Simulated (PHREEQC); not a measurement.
PHREEQC input (ion-association model, wateq4f.dat):

```
SOLUTION_SPECIES
  PO4-3 + 3H+ = H3PO4  # constants of phreeqc.dat
    -log_k 21.721
    -delta_h -10.1 kJ
SOLUTION 1
  temp 61
  units mol/kgw
  pH 7 charge
  P 0.091
  Na 0.09158
  S(6) 0.00029
  F 0.11
  N(-3) 0.055
END
```

Output:

```
Initial solution 1.

-----------------------------Solution composition------------------------------

	Elements           Molality       Moles

	F                 1.100e-01   1.100e-01
	N(-3)             5.500e-02   5.500e-02
	Na                9.158e-02   9.158e-02
	P                 9.100e-02   9.100e-02
	S(6)              2.900e-04   2.900e-04

----------------------------Description of solution----------------------------

                                       pH  =   3.431      Charge balance
                                       pe  =   4.000
                        Activity of water  =   0.994
                 Ionic strength (mol/kgw)  =   1.459e-01
                       Mass of water (kg)  =   1.000e+00
                 Total alkalinity (eq/kg)  =  -5.500e-02
                       Temperature (°C)  =  61.00
                  Electrical balance (eq)  =  -3.733e-11
 Percent error, 100*(Cat-|An|)/(Cat+|An|)  =  -0.00
                               Iterations  =   9
                                  Total H  = 1.114694e+02
                                  Total O  = 5.587138e+01

----------------------------Distribution of species----------------------------

                                               Log       Log       Log    mole V
   Species          Molality    Activity  Molality  Activity     Gamma  cm³/mol

   H+              4.640e-04   3.710e-04    -3.333    -3.431    -0.097      0.00
   OH-             3.658e-10   2.623e-10    -9.437    -9.581    -0.144     (0)
   H2O             5.551e+01   9.943e-01     1.744    -0.002     0.000     18.33
F             1.100e-01
   F-              5.025e-02   3.604e-02    -1.299    -1.443    -0.144     (0)
   HF              3.870e-02   4.002e-02    -1.412    -1.398     0.015     (0)
   HF2-            8.841e-03   6.340e-03    -2.054    -2.198    -0.144     (0)
   NaF             1.349e-03   1.395e-03    -2.870    -2.855     0.015     (0)
   H2F2            1.013e-03   1.047e-03    -2.994    -2.980     0.015     (0)
H(0)          1.368e-18
   H2              6.842e-19   7.076e-19   -18.165   -18.150     0.015     (0)
N(-3)         5.500e-02
   NH4+            5.496e-02   4.100e-02    -1.260    -1.387    -0.127     (0)
   NH4SO4-         4.413e-05   3.290e-05    -4.355    -4.483    -0.127     (0)
   NH3             6.023e-07   6.023e-07    -6.220    -6.220     0.000     (0)
Na            9.158e-02
   Na+             9.019e-02   6.728e-02    -1.045    -1.172    -0.127     (0)
   NaF             1.349e-03   1.395e-03    -2.870    -2.855     0.015     (0)
   NaSO4-          3.423e-05   2.575e-05    -4.466    -4.589    -0.124     (0)
   NaHPO4-         2.259e-06   1.699e-06    -5.646    -5.770    -0.124     (0)
O(0)          0.000e+00
   O2              0.000e+00   0.000e+00   -45.733   -45.718     0.015     (0)
P             9.100e-02
   H2PO4-          8.595e-02   6.466e-02    -1.066    -1.189    -0.124     (0)
   H3PO4           5.008e-03   5.179e-03    -2.300    -2.286     0.015     (0)
   HPO4-2          4.191e-05   1.296e-05    -4.378    -4.888    -0.510     (0)
   NaHPO4-         2.259e-06   1.699e-06    -5.646    -5.770    -0.124     (0)
   PO4-3           4.199e-13   2.991e-14   -12.377   -13.524    -1.147     (0)
S(6)          2.900e-04
   SO4-2           2.043e-04   6.230e-05    -3.690    -4.206    -0.516     (0)
   NH4SO4-         4.413e-05   3.290e-05    -4.355    -4.483    -0.127     (0)
   NaSO4-          3.423e-05   2.575e-05    -4.466    -4.589    -0.124     (0)
   HSO4-           7.375e-06   5.434e-06    -5.132    -5.265    -0.133     (0)

------------------------------Saturation indices-------------------------------

  Phase               SI** log IAP   log K(334 K,   1 atm)

  H2(g)           -14.86    -18.15   -3.29  H2
  H2O(g)           -0.68     -0.00    0.68  H2O
  Mirabilite       -6.96     -6.57    0.39  Na2SO4:10H2O
  NH3(g)           -7.35     -6.22    1.12  NH3
  O2(g)           -42.65    -45.72   -3.07  O2
  Thenardite       -6.33     -6.55   -0.22  Na2SO4

**For a gas, SI = log10(fugacity). Fugacity = pressure * phi / 1 atm.
  For ideal gases, phi = 1.
```

This is a speciation only: nothing precipitates in the calculation. Species that the database lacks are ignored. H3PO4, which wateq4f.dat lacks, is added to it with the constant of phreeqc.dat. Constants without temperature data keep their 25 °C values here. Rows of some solids may be left out of the saturation table. The pe isn't typed and stays at its default of 4, so the indices of metals, sulfur and redox gases mean little. Solids whose constants lack an enthalpy keep their 25 °C log K in the table.
